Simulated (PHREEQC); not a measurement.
PHREEQC input (ion-association model, wateq4f.dat):

```
SOLUTION_SPECIES
  PO4-3 + 3H+ = H3PO4  # constants of phreeqc.dat
    -log_k 21.721
    -delta_h -10.1 kJ
SOLUTION 1
  temp 75
  units mol/kgw
  pH 7 charge
  Cl 0.03074
  Ca 0.015
  P 0.0025
  Na 0.005
  K 0.00074
END
```

Output:

```
Initial solution 1.

-----------------------------Solution composition------------------------------

	Elements           Molality       Moles

	Ca                1.500e-02   1.500e-02
	Cl                3.074e-02   3.074e-02
	K                 7.400e-04   7.400e-04
	Na                5.000e-03   5.000e-03
	P                 2.500e-03   2.500e-03

----------------------------Description of solution----------------------------

                                       pH  =   7.319      Charge balance
                                       pe  =   4.000
                        Activity of water  =   0.999
                 Ionic strength (mol/kgw)  =   4.578e-02
                       Mass of water (kg)  =   1.000e+00
                 Total alkalinity (eq/kg)  =   2.500e-03
                       Temperature (°C)  =  75.00
                  Electrical balance (eq)  =   1.460e-15
 Percent error, 100*(Cat-|An|)/(Cat+|An|)  =   0.00
                               Iterations  =  10
                                  Total H  = 1.110149e+02
                                  Total O  = 5.551622e+01

----------------------------Distribution of species----------------------------

                                               Log       Log       Log    mole V
   Species          Molality    Activity  Molality  Activity     Gamma  cm³/mol

   OH-             5.078e-06   4.067e-06    -5.294    -5.391    -0.096     (0)
   H+              5.675e-08   4.794e-08    -7.246    -7.319    -0.073      0.00
   H2O             5.551e+01   9.991e-01     1.744    -0.000     0.000     18.48
Ca            1.500e-02
   Ca+2            1.316e-02   5.914e-03    -1.881    -2.228    -0.347     (0)
   CaHPO4          1.567e-03   1.584e-03    -2.805    -2.800     0.005     (0)
   CaPO4-          2.140e-04   1.752e-04    -3.670    -3.756    -0.087     (0)
   CaH2PO4+        5.619e-05   4.600e-05    -4.250    -4.337    -0.087     (0)
   CaOH+           2.483e-08   2.045e-08    -7.605    -7.689    -0.084     (0)
Cl            3.074e-02
   Cl-             3.074e-02   2.466e-02    -1.512    -1.608    -0.096     (0)
H(0)          2.103e-26
   H2              1.051e-26   1.062e-26   -25.978   -25.974     0.005     (0)
K             7.400e-04
   K+              7.397e-04   5.933e-04    -3.131    -3.227    -0.096     (0)
   KHPO4-          3.102e-07   2.540e-07    -6.508    -6.595    -0.087     (0)
Na            5.000e-03
   Na+             4.998e-03   4.060e-03    -2.301    -2.392    -0.090     (0)
   NaHPO4-         2.123e-06   1.738e-06    -5.673    -5.760    -0.087     (0)
O(0)          4.807e-27
   O2              2.404e-27   2.429e-27   -26.619   -26.615     0.005     (0)
P             2.500e-03
   CaHPO4          1.567e-03   1.584e-03    -2.805    -2.800     0.005     (0)
   HPO4-2          4.972e-04   2.195e-04    -3.303    -3.659    -0.355     (0)
   CaPO4-          2.140e-04   1.752e-04    -3.670    -3.756    -0.087     (0)
   H2PO4-          1.629e-04   1.334e-04    -3.788    -3.875    -0.087     (0)
   CaH2PO4+        5.619e-05   4.600e-05    -4.250    -4.337    -0.087     (0)
   NaHPO4-         2.123e-06   1.738e-06    -5.673    -5.760    -0.087     (0)
   KHPO4-          3.102e-07   2.540e-07    -6.508    -6.595    -0.087     (0)
   PO4-3           3.056e-08   4.857e-09    -7.515    -8.314    -0.799     (0)
   H3PO4           1.552e-09   1.568e-09    -8.809    -8.805     0.005     (0)

------------------------------Saturation indices-------------------------------

  Phase               SI** log IAP   log K(348 K,   1 atm)

  H2(g)           -22.64    -25.97   -3.34  H2
  H2O(g)           -0.40     -0.00    0.40  H2O
  Halite           -5.68     -4.00    1.68  NaCl
  Hydroxyapatite   14.39      7.16   -7.23  Ca5(PO4)3OH
  O2(g)           -23.52    -26.61   -3.10  O2
  Portlandite      -7.13     12.41   19.54  Ca(OH)2

**For a gas, SI = log10(fugacity). Fugacity = pressure * phi / 1 atm.
  For ideal gases, phi = 1.
```

Precipitation was switched off in this run. The solution is supersaturated, for example in Hydroxyapatite, so a real one may precipitate; this is no full list. H3PO4, which wateq4f.dat lacks, is added to it with the constant of phreeqc.dat. At this temperature some constants are extrapolated from 25 °C, and those without enthalpy data are left unchanged. Rows of some solids may be left out of the saturation table. The pe isn't typed and stays at its default of 4, so the indices of metals, sulfur and redox gases mean little. Solids whose constants lack an enthalpy keep their 25 °C log K in the table.
